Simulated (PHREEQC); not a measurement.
PHREEQC input (ion-association model, wateq4f.dat):

```
SOLUTION 1
  temp 25
  units mol/kgw
  pH 7 charge
  F 0.0566
  K 0.054
  Si 1.7e-06
  Cl 0.037
END
```

Output (species under 1e-08 mol/kgw left out):

```
Initial solution 1.

-----------------------------Solution composition------------------------------

	Elements           Molality       Moles

	Cl                3.700e-02   3.700e-02
	F                 5.660e-02   5.660e-02
	K                 5.400e-02   5.400e-02
	Si                1.700e-06   1.700e-06

----------------------------Description of solution----------------------------

                                       pH  =   2.813      Charge balance
                                       pe  =   4.000
                        Activity of water  =   0.998
                 Ionic strength (mol/kgw)  =   5.581e-02
                       Mass of water (kg)  =   1.000e+00
                 Total alkalinity (eq/kg)  =  -3.960e-02
                       Temperature (°C)  =  25.00
                  Electrical balance (eq)  =  -8.664e-17
 Percent error, 100*(Cat-|An|)/(Cat+|An|)  =  -0.00
                               Iterations  =  14
                                  Total H  = 1.110520e+02
                                  Total O  = 5.550622e+01

----------------------------Distribution of species----------------------------

                                               Log       Log       Log    mole V
   Species          Molality    Activity  Molality  Activity     Gamma  cm³/mol

   H+              1.812e-03   1.539e-03    -2.742    -2.813    -0.071      0.00
   H2O             5.551e+01   9.975e-01     1.744    -0.001     0.000     18.07
Cl            3.700e-02
   Cl-             3.700e-02   2.980e-02    -1.432    -1.526    -0.094     (0)
F             5.660e-02
   HF              3.077e-02   3.117e-02    -1.512    -1.506     0.006     (0)
   F-              1.680e-02   1.351e-02    -1.775    -1.869    -0.095     (0)
   H2F2            2.500e-03   2.532e-03    -2.602    -2.597     0.006     (0)
   HF2-            2.009e-03   1.615e-03    -2.697    -2.792    -0.095     (0)
   SiF6-2          1.700e-06   7.642e-07    -5.770    -6.117    -0.347     (0)
K             5.400e-02
   K+              5.400e-02   4.350e-02    -1.268    -1.362    -0.094     (0)
Si            1.700e-06
   SiF6-2          1.700e-06   7.642e-07    -5.770    -6.117    -0.347     (0)

------------------------------Saturation indices-------------------------------

  Phase               SI** log IAP   log K(298 K,   1 atm)

  Chalcedony      -10.28    -13.83   -3.55  SiO2
  Cristobalite    -10.24    -13.83   -3.59  SiO2
  H2(g)           -13.63    -16.78   -3.15  H2
  H2O(g)           -1.51     -0.00    1.51  H2O
  O2(g)           -55.94    -58.83   -2.89  O2
  Quartz           -9.85    -13.83   -3.98  SiO2
  Silicagel       -10.81    -13.83   -3.02  SiO2
  SiO2(a)         -11.12    -13.83   -2.71  SiO2

**For a gas, SI = log10(fugacity). Fugacity = pressure * phi / 1 atm.
  For ideal gases, phi = 1.
```

This is a speciation only: nothing precipitates in the calculation. Species that the database lacks are ignored. wateq4f.dat counts part of the HF as a dimer, H2F2, which phreeqc.dat doesn't know; its constant is uncertain. SiF6-2 is the database's only silicon fluoride. Rows of some solids may be left out of the saturation table. The pe isn't typed and stays at its default of 4, so the indices of metals, sulfur and redox gases mean little.
